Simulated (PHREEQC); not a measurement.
Dissolve 0.095 mol/kgw FeSO4, 3.4e-05 mol/kgw MgSO4 and 3.2e-05 mol/kgw HCl at 25 °C. It is in equilibrium with CO2 at log p = -3.4 (atm). Otherwise closed; pH follows from the charge balance.

Computed with PHREEQC (ion-association model, phreeqc.dat).

Problem. Give the saturation index SI = log(IAP/K) of Melanterite (FeSO4:7H2O), Siderite (FeCO3), before anything precipitates. Which could form?

Solution. Melanterite -1.40; Siderite -2.41. All of them are undersaturated. (pH 5.01.)

A positive SI says that a solid can form, not how fast.
